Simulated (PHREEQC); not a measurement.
PHREEQC input (ion-association model, phreeqc.dat):

```
SOLUTION 1
  temp 25
  units mmol/kgw
  pH 7 charge
  F 3.4
  Na 1.1
  Si 0.0028
  P 3.8
END
```

Output (species under 1e-12 mol/kgw left out):

```
Initial solution 1.

-----------------------------Solution composition------------------------------

	Elements           Molality       Moles

	F                 3.400e-03   3.400e-03
	Na                1.100e-03   1.100e-03
	P                 3.800e-03   3.800e-03
	Si                2.800e-06   2.800e-06

----------------------------Description of solution----------------------------

                                       pH  =   2.621      Charge balance
                                       pe  =   4.000
    Specific Conductance (µS/cm,  25°C)  = 1029
                        Density (g/cm³)  =   0.99734
                               Volume (L)  =   1.00314
                        Activity of water  =   1.000
                 Ionic strength (mol/kgw)  =   3.645e-03
                       Mass of water (kg)  =   1.000e+00
                 Total alkalinity (eq/kg)  =  -6.100e-03
                       Temperature (°C)  =  25.00
                  Electrical balance (eq)  =  -3.403e-16
 Percent error, 100*(Cat-|An|)/(Cat+|An|)  =  -0.00
                               Iterations  =  11
                                  Total H  = 1.110261e+02
                                  Total O  = 5.552142e+01

----------------------------Distribution of species----------------------------

                                               Log       Log       Log    mole V
   Species          Molality    Activity  Molality  Activity     Gamma  cm³/mol

   H+              2.543e-03   2.394e-03    -2.595    -2.621    -0.026      0.00
   OH-             4.516e-12   4.227e-12   -11.345   -11.374    -0.029     -4.08
   H2O             5.551e+01   9.998e-01     1.744    -0.000     0.000     18.07
F             3.400e-03
   HF              2.596e-03   2.598e-03    -2.586    -2.585     0.000     12.50
   F-              7.731e-04   7.235e-04    -3.112    -3.141    -0.029     -1.29
   HF2-            7.701e-06   7.213e-06    -5.113    -5.142    -0.028     22.09
   SiF6-2          2.527e-06   1.952e-06    -5.597    -5.709    -0.112     42.68
   NaF             4.287e-07   4.290e-07    -6.368    -6.368     0.000      7.26
Na            1.100e-03
   Na+             1.100e-03   1.030e-03    -2.959    -2.987    -0.028     -1.44
   NaF             4.287e-07   4.290e-07    -6.368    -6.368     0.000      7.26
   NaHPO4-         1.488e-10   1.396e-10    -9.827    -9.855    -0.028     33.70
P             3.800e-03
   H2PO4-          2.856e-03   2.679e-03    -2.544    -2.572    -0.028     33.24
   H3PO4           9.436e-04   9.444e-04    -3.025    -3.025     0.000     47.41
   HPO4-2          8.992e-08   6.947e-08    -7.046    -7.158    -0.112      6.82
   NaHPO4-         1.488e-10   1.396e-10    -9.827    -9.855    -0.028     33.70
Si            2.800e-06
   SiF6-2          2.527e-06   1.952e-06    -5.597    -5.709    -0.112     42.68
   H4SiO4          2.731e-07   2.734e-07    -6.564    -6.563     0.000     52.08

------------------------------Saturation indices-------------------------------

  Phase               SI** log IAP   log K(298 K,   1 atm)

  Chalcedony       -3.01     -6.56   -3.55  SiO2
  H2(g)           -13.29    -16.39   -3.10  H2
  H2O(g)           -1.50     -0.00    1.50  H2O
  O2(g)           -56.70    -59.60   -2.89  O2
  Quartz           -2.58     -6.56   -3.98  SiO2
  SiO2(a)          -3.85     -6.56   -2.71  SiO2

**For a gas, SI = log10(fugacity). Fugacity = pressure * phi / 1 atm.
  For ideal gases, phi = 1.
```

Precipitation was switched off in this run. Complexes and solids missing from the database can't appear. SiF6-2 is the database's only silicon fluoride. Rows of some solids may be left out of the saturation table. The pe isn't typed and stays at its default of 4, so the indices of metals, sulfur and redox gases mean little.
